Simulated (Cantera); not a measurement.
Charge: 1 mol CH₃OH, 2.7 mol NH₃, 14 mol H₂, equilibrated at 2823.15 K and 4300 Pa.

Equilibrium computed with Cantera from the NASA thermochemical tables; the gas is ideal and each condensed phase is pure. Kinetics and transport are ignored.

```
species   before     after
-------  -------  --------
H₂         0.585     0.615
H          0.327     0.336
CO        0.0373    0.0488
N₂        0.0504  0.000509
HCN      1.68e-5   6.00e-6
H₂O      1.67e-5   6.63e-6
```
Gas species are given as mole fractions.

Problem. Name the change that produced these shifts.
A. pressure from 4300 Pa to 15.0 Pa
B. temperature from 2823.15 K to 2300 K
C. pressure from 4300 Pa to 35000 Pa
D. NH₃ from 2.7 to 0.021 mol

Solution. D, NH₃ from 2.7 to 0.021 mol
